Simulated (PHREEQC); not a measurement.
PHREEQC input (ion-association model, wateq4f.dat):

```
SOLUTION 1
  temp 29
  units mol/kgw
  pH 7 charge
  As(5) 0.0072
  Na 0.160487
  C(4) 0.073
  B 8.7e-05
  F 0.000348
  N(5) 0.0042
END
```

Output (species under 1e-12 mol/kgw left out):

```
Initial solution 1.

-----------------------------Solution composition------------------------------

	Elements           Molality       Moles

	As(5)             7.200e-03   7.200e-03
	B                 8.700e-05   8.700e-05
	C(4)              7.300e-02   7.300e-02
	F                 3.480e-04   3.480e-04
	N(5)              4.200e-03   4.200e-03
	Na                1.605e-01   1.605e-01

----------------------------Description of solution----------------------------

                                       pH  =  10.604      Charge balance
                                       pe  =   4.000
                        Activity of water  =   0.996
                 Ionic strength (mol/kgw)  =   1.738e-01
                       Mass of water (kg)  =   1.000e+00
                 Total alkalinity (eq/kg)  =   1.487e-01
                       Total CO2 (mol/kg)  =   7.300e-02
                       Temperature (°C)  =  29.00
                  Electrical balance (eq)  =   3.163e-15
 Percent error, 100*(Cat-|An|)/(Cat+|An|)  =   0.00
                               Iterations  =   9
                                  Total H  = 1.110259e+02
                                  Total O  = 5.576763e+01

----------------------------Distribution of species----------------------------

                                               Log       Log       Log    mole V
   Species          Molality    Activity  Molality  Activity     Gamma  cm³/mol

   OH-             7.517e-04   5.387e-04    -3.124    -3.269    -0.145     (0)
   H+              3.105e-11   2.490e-11   -10.508   -10.604    -0.096      0.00
   H2O             5.551e+01   9.964e-01     1.744    -0.002     0.000     18.09
As(5)         7.200e-03
   HAsO4-2         5.089e-03   1.619e-03    -2.293    -2.791    -0.497     (0)
   AsO4-3          2.110e-03   1.604e-04    -2.676    -3.795    -1.119     (0)
   H2AsO4-         7.627e-07   5.728e-07    -6.118    -6.242    -0.124     (0)
B             8.700e-05
   H2BO3-          8.473e-05   5.870e-05    -4.072    -4.231    -0.159     (0)
   H3BO3           2.271e-06   2.363e-06    -5.644    -5.626     0.017     (0)
   BF(OH)3-        3.401e-10   2.356e-10    -9.468    -9.628    -0.159     (0)
C(4)          7.300e-02
   CO3-2           3.389e-02   1.092e-02    -1.470    -1.962    -0.492     (0)
   NaCO3-          3.171e-02   2.389e-02    -1.499    -1.622    -0.123     (0)
   HCO3-           7.127e-03   5.369e-03    -2.147    -2.270    -0.123     (0)
   NaHCO3          2.794e-04   2.908e-04    -3.554    -3.536     0.017     (0)
   CO2             2.772e-07   2.885e-07    -6.557    -6.540     0.017     (0)
F             3.480e-04
   F-              3.352e-04   2.403e-04    -3.475    -3.619    -0.145     (0)
   NaF             1.279e-05   1.331e-05    -4.893    -4.876     0.017     (0)
   BF(OH)3-        3.401e-10   2.356e-10    -9.468    -9.628    -0.159     (0)
   HF              9.269e-12   9.648e-12   -11.033   -11.016     0.017     (0)
N(5)          4.200e-03
   NO3-            4.200e-03   2.962e-03    -2.377    -2.528    -0.152     (0)
Na            1.605e-01
   Na+             1.285e-01   9.631e-02    -0.891    -1.016    -0.125     (0)
   NaCO3-          3.171e-02   2.389e-02    -1.499    -1.622    -0.123     (0)
   NaHCO3          2.794e-04   2.908e-04    -3.554    -3.536     0.017     (0)
   NaF             1.279e-05   1.331e-05    -4.893    -4.876     0.017     (0)

------------------------------Saturation indices-------------------------------

  Phase               SI** log IAP   log K(302 K,   1 atm)

  As2O5(cr)       -37.21    -29.05    8.15  As2O5
  CO2(g)           -5.03     -6.54   -1.51  CO2
  H2(g)           -29.21    -32.37   -3.17  H2
  H2O(g)           -1.41     -0.00    1.41  H2O
  Nahcolite        -2.77     -3.29   -0.51  NaHCO3
  Natron           -2.85     -4.01   -1.16  Na2CO3:10H2O
  O2(g)           -23.44    -26.36   -2.92  O2
  Thermonatrite    -4.09     -4.00    0.10  Na2CO3:H2O
  Trona            -6.31     -7.28   -0.97  NaHCO3:Na2CO3:2H2O

**For a gas, SI = log10(fugacity). Fugacity = pressure * phi / 1 atm.
  For ideal gases, phi = 1.
```

No solid was allowed to form. Real BF4- forms and hydrolyses slowly; the run takes it at equilibrium. Rows of some solids may be left out of the saturation table. The pe isn't typed and stays at its default of 4, so the indices of metals, sulfur and redox gases mean little.
